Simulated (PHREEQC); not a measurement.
PHREEQC input (ion-association model, phreeqc.dat):

```
SOLUTION 1
  temp 25
  units mmol/kgw
  pH 7 charge
  P 17
  Na 17
  F 8.3
END
```

Output (species under 1e-08 mol/kgw left out):

```
Initial solution 1.

-----------------------------Solution composition------------------------------

	Elements           Molality       Moles

	F                 8.300e-03   8.300e-03
	Na                1.700e-02   1.700e-02
	P                 1.700e-02   1.700e-02

----------------------------Description of solution----------------------------

                                       pH  =   2.950      Charge balance
                                       pe  =   4.000
    Specific Conductance (µS/cm,  25°C)  = 1770
                        Density (g/cm³)  =   0.99861
                               Volume (L)  =   1.00360
                        Activity of water  =   0.999
                 Ionic strength (mol/kgw)  =   1.823e-02
                       Mass of water (kg)  =   1.000e+00
                 Total alkalinity (eq/kg)  =  -8.300e-03
                       Temperature (°C)  =  25.00
                  Electrical balance (eq)  =   1.231e-16
 Percent error, 100*(Cat-|An|)/(Cat+|An|)  =   0.00
                               Iterations  =  10
                                  Total H  = 1.110547e+02
                                  Total O  = 5.557422e+01

----------------------------Distribution of species----------------------------

                                               Log       Log       Log    mole V
   Species          Molality    Activity  Molality  Activity     Gamma  cm³/mol

   H+              1.255e-03   1.121e-03    -2.901    -2.950    -0.049      0.00
   H2O             5.551e+01   9.993e-01     1.744    -0.000     0.000     18.07
F             8.300e-03
   HF              4.837e-03   4.857e-03    -2.315    -2.314     0.002     12.50
   F-              3.315e-03   2.890e-03    -2.480    -2.539    -0.060     -1.22
   HF2-            6.154e-05   5.386e-05    -4.211    -4.269    -0.058     22.16
   NaF             2.466e-05   2.477e-05    -4.608    -4.606     0.002      7.26
Na            1.700e-02
   Na+             1.698e-02   1.489e-02    -1.770    -1.827    -0.057     -1.33
   NaF             2.466e-05   2.477e-05    -4.608    -4.606     0.002      7.26
   NaHPO4-         2.389e-08   2.102e-08    -7.622    -7.677    -0.056     34.80
P             1.700e-02
   H2PO4-          1.485e-02   1.307e-02    -1.828    -1.884    -0.056     33.32
   H3PO4           2.147e-03   2.156e-03    -2.668    -2.666     0.002     47.41
   HPO4-2          1.217e-06   7.239e-07    -5.915    -6.140    -0.225      7.10
   NaHPO4-         2.389e-08   2.102e-08    -7.622    -7.677    -0.056     34.80

------------------------------Saturation indices-------------------------------

  Phase               SI** log IAP   log K(298 K,   1 atm)

  H2(g)           -13.95    -17.05   -3.10  H2
  H2O(g)           -1.50     -0.00    1.50  H2O
  O2(g)           -55.39    -58.28   -2.89  O2

**For a gas, SI = log10(fugacity). Fugacity = pressure * phi / 1 atm.
  For ideal gases, phi = 1.
```

Precipitation was switched off in this run. Rows of some solids may be left out of the saturation table. The pe isn't typed and stays at its default of 4, so the indices of metals, sulfur and redox gases mean little.
